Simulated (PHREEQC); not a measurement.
Alkaline etch or developer: an equilibrium model

A solution holds 0.0023 mol NaOH and 5.6e-06 mol H4SiO4 per kg of water, at 72 °C. Closed to the air; pH follows from the charge balance.

Model: ion-association model, wateq4f.dat, run in PHREEQC.

### Question
Give the saturation index SI = log(IAP/K) of Chalcedony (SiO2), SiO2(a) (SiO2), Quartz (SiO2), before anything precipitates. Which could form?

### Answer
Chalcedony -3.07; SiO2(a) -3.77; Quartz -2.77. All of them are undersaturated. (pH 10.11.)

Constants without temperature data keep their 25 °C values here.
